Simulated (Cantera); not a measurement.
# Reactions in the system F-O-Sr

Source: NASA polynomial tables (part measured, part estimated), evaluated in Cantera. Values are per mole of reaction as written; species without (g) are pure solids or liquids, kept so even where they would boil at 1 bar.

3 SrO + 3 F2(g) = O3(g) + 3 SrF2

```json
[
 {"T (K)": "2200", "ΔH° (kJ)": "-1510.8", "ΔS° (J/K)": "-132.8", "ΔG° (kJ)": "-1218.7", "log10 K": "28.93"},
 {"T (K)": "2225", "ΔH° (kJ)": "-1509.3", "ΔS° (J/K)": "-132.1", "ΔG° (kJ)": "-1215.4", "log10 K": "28.53"},
 {"T (K)": "2250", "ΔH° (kJ)": "-1507.8", "ΔS° (J/K)": "-131.4", "ΔG° (kJ)": "-1212.1", "log10 K": "28.14"},
 {"T (K)": "2275", "ΔH° (kJ)": "-1506.3", "ΔS° (J/K)": "-130.8", "ΔG° (kJ)": "-1208.8", "log10 K": "27.75"},
 {"T (K)": "2300", "ΔH° (kJ)": "-1504.8", "ΔS° (J/K)": "-130.1", "ΔG° (kJ)": "-1205.5", "log10 K": "27.38"},
 {"T (K)": "2325", "ΔH° (kJ)": "-1503.2", "ΔS° (J/K)": "-129.4", "ΔG° (kJ)": "-1202.3", "log10 K": "27.01"}
]
```
